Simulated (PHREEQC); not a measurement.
Reverse-osmosis reject: an equilibrium model

A made-up water analysis in mmol/kgw, 25 °C, pH 6.32: Na 58.3; K 0.0127; Ca 6.17; Mg 4.04; Cl 60.3; S(6) 10.4; Alkalinity (meq/kgw) 5.57e-05; Br 0.999; Ba 0.02; Li 1.71.

Valence states are taken as typed.

The numbers come from PHREEQC with the Pitzer model, pitzer.dat.

* **ionic strength**: 0.102 mol/kgw
* **specific conductance**: 8340 µS/cm
* **density**: 1.001 g/cm³
* **osmotic coefficient**: 0.896
* **charge-balance error**: -1.0 %

| species | molality | activity | log γ |
|---|---|---|---|
| Cl- | 0.0603 | 0.0462 | -0.115 |
| Na+ | 0.0583 | 0.0458 | -0.105 |
| SO4-2 | 0.0104 | 0.00294 | -0.548 |
| Ca+2 | 0.00617 | 0.00198 | -0.494 |
| Mg+2 | 0.00404 | 0.00142 | -0.454 |
| Li+ | 0.00171 | 0.00137 | -0.098 |
| Br- | 0.000999 | 0.000770 | -0.113 |
| Ba+2 | 2.00e-5 | 6.81e-6 | -0.468 |
| K+ | 1.27e-5 | 9.84e-6 | -0.111 |
| HCO3- | 8.00e-7 | 6.74e-7 | -0.074 |

This is a speciation only: nothing precipitates in the calculation. Saturation is exceeded, for instance for Barite; the values hold only as long as no solid forms.
